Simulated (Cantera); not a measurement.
What does this Cantera script print?

```python
import numpy as np
import cantera as ct

gas_names = """
    Electron C C+ C- CCL CCL2 CCL3 CCL4 CH CH+ CHCL CHCL3 CH2 CH2CL2 CH3 CH3CL CH4 C2 C2+ C2- C2CL2
    C2CL4 C2CL6 C2H C2HCL C2H2,acetylene C2H2,vinylidene C2H3,vinyl C2H4 C2H5 C2H6 C3 C3H3,propargyl
    C3H4,allene C3H4,propyne C3H4,cyclo- C3H5,allyl C3H6,propylene C3H6,cyclo- C3H7,n-propyl
    C3H7,i-propyl C3H8 C4 C4H2 C4H4,1,3-cyclo- C4H6,butadiene C4H6,2-butyne C4H6,cyclo- C4H8,1-butene
    C4H8,cis2-buten C4H8,tr2-butene C4H8,isobutene C4H8,cyclo- C4H9,n-butyl C4H9,i-butyl C4H9,s-butyl
    C4H9,t-butyl C4H10,isobutane C4H10,n-butane C5 C5H6,1,3cyclo- C5H8,cyclo- C5H10,1-pentene
    C5H10,cyclo- C5H11,pentyl C5H11,t-pentyl C5H12,n-pentane C5H12,i-pentane CH3C(CH3)2CH3 C6H2
    C6H5,phenyl C6H6 C6H10,cyclo- C6H12,1-hexene C6H12,cyclo- C6H13,n-hexyl C7H7,benzyl C7H8
    C7H14,1-heptene C7H15,n-heptyl C7H16,n-heptane C8H8,styrene C8H10,ethylbenz C8H16,1-octene
    C8H17,n-octyl C8H18,isooctane C8H18,n-octane C9H19,n-nonyl C10H8,naphthale C10H21,n-decyl
    C12H9,o-bipheny C12H10,bipheny CL CL+ CL- CL2 H H+ H- HCL H2 H2+ H2-
""".split()
cond_names = """
    C(gr) C6H6(L) C7H8(L) C8H18(L),n-octa
""".split()


def load(file, names, dense=False):
    # The tables refer to 1 bar. Condensed volumes are neglected.
    table = {s.name: s for s in ct.Species.list_from_file(file)}
    out = []
    for n in names:
        d = dict(table[n].input_data)
        d["thermo"] = dict(d["thermo"], **{"reference-pressure": 1e5})
        if dense:
            d["equation-of-state"] = {"model": "constant-volume", "density": "1e6 g/cm^3"}
        out.append(ct.Species.from_dict(d))
    return out


gas = ct.Solution(thermo="ideal-gas", species=load("nasa_gas.yaml", gas_names))
cond = {s.name: ct.Solution(thermo="fixed-stoichiometry", species=[s], name=s.name)
        for s in load("nasa_condensed.yaml", cond_names, dense=True)}
atoms = {
    'CH3Cl': {'C': 1, 'H': 3, 'CL': 1},
}
top_T = {'C(gr)': 4500}  # K; cautious upper limits of use, not melting points


def equilibrate(T, P, feed):
    n = {}
    for name, mol in feed.items():
        for a, k in atoms[name].items():
            n[a] = n.get(a, 0.0) + k * mol
    gas.TPX = T, P, n
    mass = sum(n.values()) * gas.mean_molecular_weight
    gas.equilibrate("TP")
    valid = [c for c in cond.values() if c.min_temp <= T <= top_T.get(c.name, c.max_temp)]
    mix = ct.Mixture([(gas, mass / gas.mean_molecular_weight)] + [(c, 0.0) for c in valid])
    mix.T, mix.P = T, P
    mix.equilibrate("TP", solver="vcs", rtol=1e-11, max_steps=5000)
    return mix


results = []
feed = {'CH3Cl': 1}  # mol
P = 40  # Pa
for T in [3000, 3250, 3500, 3750, 4000, 4250, 4500, 4750, 5000]:
    mix = equilibrate(T, P, feed)
    results.append((T, P, feed, dict(zip(mix.species_names, mix.species_moles))))
    x = sorted(zip(gas.X, gas.species_names), reverse=True)
    print(f"T = {T:g} K  P = {P:g} Pa  gas = {mix.phase_moles(0):.4g} mol")
    print("   x: " + "  ".join(f"{s} {v:.3e}" for v, s in x if v > 1e-05))
    print("   condensed (mol): " + ("  ".join(f"{mix.phase(i).name} {mix.phase_moles(i):.4g}"
          for i in range(1, mix.n_phases) if mix.phase_moles(i) > 1e-12) or "none"))
```

Output:

```
T = 3000 K  P = 40 Pa  gas = 4.451 mol
   x: H 6.556e-01  CL 2.213e-01  C 5.027e-02  C3 4.871e-02  C2 1.247e-02  H2 6.895e-03  HCL 3.417e-03  C2H 1.103e-03  C5 1.403e-04  C2H2,acetylene 6.751e-05  C4 6.530e-05  CH 3.749e-05
   condensed (mol): none
T = 3250 K  P = 40 Pa  gas = 4.774 mol
   x: H 6.243e-01  CL 2.087e-01  C 1.354e-01  C3 1.532e-02  C2 1.372e-02  H2 1.513e-03  HCL 7.532e-04  C2H 2.567e-04  CH 3.236e-05  C4 1.197e-05
   condensed (mol): none
T = 3500 K  P = 40 Pa  gas = 4.959 mol
   x: H 6.039e-01  CL 2.014e-01  C 1.876e-01  C2 5.224e-03  C3 1.178e-03  H2 4.183e-04  HCL 2.103e-04  C2H 2.605e-05  CH 1.704e-05
   condensed (mol): none
T = 3750 K  P = 40 Pa  gas = 4.991 mol
   x: H 6.007e-01  CL 2.003e-01  C 1.973e-01  C2 1.421e-03  H2 1.436e-04  HCL 7.292e-05  C3 6.338e-05  Electron 1.175e-05  C+ 1.160e-05
   condensed (mol): none
T = 4000 K  P = 40 Pa  gas = 4.998 mol
   x: H 6.001e-01  CL 2.001e-01  C 1.992e-01  C2 4.240e-04  H2 5.670e-05  Electron 3.807e-05  C+ 3.739e-05  HCL 2.902e-05
   condensed (mol): none
T = 4250 K  P = 40 Pa  gas = 5 mol
   x: H 6.000e-01  CL 2.000e-01  C 1.996e-01  C2 1.439e-04  Electron 1.077e-04  C+ 1.050e-04  H2 2.497e-05  HCL 1.287e-05
   condensed (mol): none
T = 4500 K  P = 40 Pa  gas = 5.001 mol
   x: H 5.998e-01  CL 1.999e-01  C 1.996e-01  Electron 2.722e-04  C+ 2.634e-04  C2 5.484e-05  H2 1.204e-05
   condensed (mol): none
T = 4750 K  P = 40 Pa  gas = 5.003 mol
   x: H 5.996e-01  CL 1.999e-01  C 1.992e-01  Electron 6.267e-04  C+ 6.005e-04  C2 2.304e-05  CL+ 2.159e-05
   condensed (mol): none
T = 5000 K  P = 40 Pa  gas = 5.007 mol
   x: H 5.992e-01  CL 1.997e-01  C 1.985e-01  Electron 1.331e-03  C+ 1.262e-03  CL+ 5.651e-05  H+ 1.297e-05  C2 1.050e-05
   condensed (mol): none
```

Method: chemical equilibrium by Gibbs-energy minimisation in Cantera with the NASA 1993 tables (ideal gas, pure condensed phases).
